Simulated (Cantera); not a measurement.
Standard-state values (1 bar) from the NASA 1993 polynomials, evaluated with Cantera. Values are per mole of reaction as written; species without (g) are pure solids or liquids, kept so even where they would boil at 1 bar. VO: taken at fixed stoichiometry.

4 VO2(g) + H2O2(g) = 2 H(g) + 2 V2O5

| T (K) | ΔH° (kJ) | ΔS° (J/K) | ΔG° (kJ) | log10 K | condensed phases |
|---|---|---|---|---|---|
| 300 | … | … | … | … | V2O5(s) |
| 1448 | … | … | … | … | V2O5(l) |
| 1473 | -1325.9 | -481.2 | -617.0 | 21.88 | V2O5(l) |
| 1498 | … | … | … | … | V2O5(l) |
| 1523 | -1319.6 | -477.0 | -593.0 | 20.34 | V2O5(l) |
| 1548 | … | … | … | … | V2O5(l) |
| 1573 | -1313.3 | -473.0 | -569.3 | 18.90 | V2O5(l) |

Complete the blanks.


- 300, ΔH° (kJ): -1598.2
- 300, ΔS° (J/K): -804.5
- 300, ΔG° (kJ): -1356.9
- 300, log10 K: 236.25
- 1448, ΔH° (kJ): -1329.0
- 1448, ΔS° (J/K): -483.4
- 1448, ΔG° (kJ): -629.1
- 1448, log10 K: 22.69
- 1498, ΔH° (kJ): -1322.7
- 1498, ΔS° (J/K): -479.1
- 1498, ΔG° (kJ): -605.0
- 1498, log10 K: 21.10
- 1548, ΔH° (kJ): -1316.5
- 1548, ΔS° (J/K): -475.0
- 1548, ΔG° (kJ): -581.1
- 1548, log10 K: 19.61
